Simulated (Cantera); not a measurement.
Charge: 1 mol C2H4, 0.044 mol O2, 0.18 mol N2, equilibrated at 1325 K and 0.133 bar.

Method: chemical equilibrium by Gibbs-energy minimisation in Cantera with the NASA 1993 tables (ideal gas, pure condensed phases). Candidate condensed phases: C, C6H6, C7H8, C8H18, H2O; 136 gas species. Equilibrium is a limit: real reactors are often held back by kinetics, nucleation or transport.

Base state: H2 0.881, N2 0.0794, CO 0.0388, CH4 0.000695, HCN 6.90e-5, H2O 3.28e-5 (mole fractions); condensed: C(graphite).

**Question.** What changes in the equilibrium state with this change: O2 from 0.044 to 0.018 mol?

**Answer.** 
| species | before | after |
|---|---|---|
| H2 | 0.881 | 0.902 |
| N2 | 0.0794 | 0.0813 |
| CO | 0.0388 | 0.0162 |
| H2O | 3.28e-5 | 1.41e-5 |
| CH4 | 0.000695 | 0.000728 |
| C(graphite), mol | 1.91 | 1.96 |

**Question.** What changes in the equilibrium state with this change: temperature from 1325 K to 2425 K?

**Answer.** 
```
species            before    after
----------------  -------  -------
H2                  0.881    0.826
N2                 0.0794   0.0698
H                 4.20e-6   0.0445
HCN               6.90e-5   0.0140
CO                 0.0388   0.0379
CN                  <1e-9  3.92e-5
C2H                 <1e-9  2.12e-5
C4H2                <1e-9  2.07e-5
C2H2 (acetylene)  7.50e-7  0.00645
HNC               6.12e-7  0.00150
C(graphite), mol     1.91     1.85
```
